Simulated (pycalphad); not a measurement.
Mn-Ti solution, phase BCC_A2, at 577 °C; mixing quantities and activities refer to the pure elements in the same phase at that temperature, stable or not. Over part of the range this solution is metastable.

Source of the numbers: pycalphad with the COST 507 light-alloy database (1999); pressure 1 atm. The database dates from 1999; later assessments differ in places, in temperatures and in the compounds included.

The enthalpy of mixing at x = 0.5 is -5.76 kJ/mol.

Task: Take a regular solution with Ω = 4 ΔH(0.5). How do its activities of Ti, and those of an ideal solution, compare with the assessed ones?

Result: Ω = -23.0 kJ/mol, a = x exp[Ω(1 − x)²/RT].

```csv
x(Ti),ideal,regular,assessed,assessed / regular
0.02,0.02,0.000873,0.00768,8.8
0.05,0.05,0.00264,0.0206,7.8
0.1,0.1,0.00713,0.0461,6.5
0.2,0.2,0.0248,0.112,4.5
0.3,0.3,0.0607,0.198,3.3
0.4,0.4,0.124,0.301,2.4
0.5,0.5,0.221,0.416,1.9
0.6,0.6,0.356,0.538,1.5
0.7,0.7,0.522,0.662,1.3
0.8,0.8,0.702,0.782,1.1
0.9,0.9,0.871,0.895,1.0
0.95,0.95,0.942,0.949,1.0
0.98,0.98,0.979,0.980,1.0
```
The regular model is symmetric and has no excess entropy; the assessment has an excess entropy of -5.0 J/(mol K) at x = 0.5, and ΔH = -3.77 at x = 0.2 against -3.60 kJ/mol at 0.8.

BCC_A2 is bcc.
